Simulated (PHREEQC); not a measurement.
0.081 mol of Quartz (SiO2) reacts with 1 kg of water at 80 °C by the database's rate law, with 9.7 m² per mol, salt factor 1. Oxygen alone is held at its pressure in air (log pO2 = -0.68). The system is closed to CO2. No other solid was allowed to form.

The numbers come from PHREEQC with the ion-association model, phreeqc.dat.

Question: Predict SI of Quartz at time (s) = 2000, 20000, 31700, 796000, 2000000.

Answer: 
```json
[
 {"time (s)": "2000", "SI of Quartz": "-4.74"},
 {"time (s)": "20000", "SI of Quartz": "-3.74"},
 {"time (s)": "31700", "SI of Quartz": "-3.54"},
 {"time (s)": "796000", "SI of Quartz": "-2.15"},
 {"time (s)": "2000000", "SI of Quartz": "-1.75"}
]
```

Away from 25 °C the constants follow the database's enthalpies or fits; those with neither stay at their 25 °C values.
